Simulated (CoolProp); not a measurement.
The fluid at 368.98 K and 1.36 MPa is throttled through a valve to 0.52 MPa with no heat exchange. The same conditions are run with several fluids, on thermodynamics alone (safety and materials aside).

Values from CoolProp's reference Helmholtz-energy equation of state of each fluid (acetone: Lemmon 2006; 1,2-dichloroethane: Thol 2015; p-xylene: Zhou 2012; decamethyltetrasiloxane (MD2M): Thol 2017; dodecamethylpentasiloxane (MD3M): Thol 2019).

```csv
fluid,temperature change (K),final density (kg/m³)
acetone,+0.2,[?]
"1,2-dichloroethane",+0.2,[?]
p-xylene,+0.3,794
decamethyltetrasiloxane (MD2M),+0.3,778
dodecamethylpentasiloxane (MD3M),+0.3,[?]
```

**Question.** Fill in the missing entries.

**Answer.** 
- acetone, final density (kg/m³): 700
- 1,2-dichloroethane, final density (kg/m³): 1140
- dodecamethylpentasiloxane (MD3M), final density (kg/m³): 802
